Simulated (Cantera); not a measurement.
What does this Cantera script print?

```python
import numpy as np
import cantera as ct

gas_names = """
    CL TiCL3 TiO O2
""".split()
cond_names = """
    TiO(a) TiO(b) TiO(L) Ti3O5(a) Ti3O5(b) Ti3O5(L)
""".split()


# ... load() reads the species with a 1 bar reference pressure and builds the phases ...
species = {s.name: s for s in load("nasa_gas.yaml", gas_names) + load("nasa_condensed.yaml", cond_names)}
# Each term lists the table entries of one substance; the one whose range holds T is used.
reactions = {
    '6 Cl(g) + 5 TiO = Ti3O5 + 2 TiCl3(g)':
        [(-6, ['CL']), (-5, ['TiO(a)', 'TiO(b)', 'TiO(L)']), (1, ['Ti3O5(a)', 'Ti3O5(b)', 'Ti3O5(L)']), (2, ['TiCL3'])],
    'Ti3O5 = 3 TiO(g) + O2(g)':
        [(-1, ['Ti3O5(a)', 'Ti3O5(b)', 'Ti3O5(L)']), (3, ['TiO']), (1, ['O2'])],
}


def pick(names, T):
    return next(species[n] for n in names if species[n].thermo.min_temp <= T <= species[n].thermo.max_temp)


results = []
for label, terms in reactions.items():
    print(label)
    print("     T/K   dH/kJ  dS/(J/K)   dG/kJ   log10 K")
    for T in [648, 723, 798, 873, 948, 1023, 1098]:
        used = [(nu, pick(names, T)) for nu, names in terms]
        dH = sum(nu * s.thermo.h(T) for nu, s in used) / 1e6
        dS = sum(nu * s.thermo.s(T) for nu, s in used) / 1e3
        dG = dH - T * dS / 1e3
        logK = -dG * 1e6 / (ct.gas_constant * T * np.log(10))
        results.append((label, T, dH, dS, dG, logK, [s.name for _, s in used]))
        print(f"{T:8g} {dH:8.1f} {dS:8.1f} {dG:8.1f} {logK:8.2f}")
```

Output:

```
6 Cl(g) + 5 TiO = Ti3O5 + 2 TiCl3(g)
     T/K   dH/kJ  dS/(J/K)   dG/kJ   log10 K
     648  -1548.8   -393.5  -1293.8   104.29
     723  -1551.7   -397.8  -1264.2    91.33
     798  -1554.8   -401.8  -1234.2    80.78
     873  -1558.1   -405.7  -1203.9    72.03
     948  -1561.5   -409.5  -1173.3    64.65
    1023  -1565.2   -413.2  -1142.5    58.33
    1098  -1569.0   -416.9  -1111.3    52.87
Ti3O5 = 3 TiO(g) + O2(g)
     T/K   dH/kJ  dS/(J/K)   dG/kJ   log10 K
     648   2592.8    711.2   2132.0  -171.85
     723   2589.0    705.7   2078.8  -150.19
     798   2585.1    700.5   2026.1  -132.62
     873   2581.0    695.6   1973.7  -118.09
     948   2576.6    690.8   1921.8  -105.89
    1023   2572.1    686.2   1870.1   -95.49
    1098   2567.3    681.7   1818.8   -86.52
```

Standard-state values (1 bar) from the NASA 1993 polynomials, evaluated with Cantera. TiO: taken at fixed stoichiometry. Condensed species are held in their standard states even where they would react or evaporate.
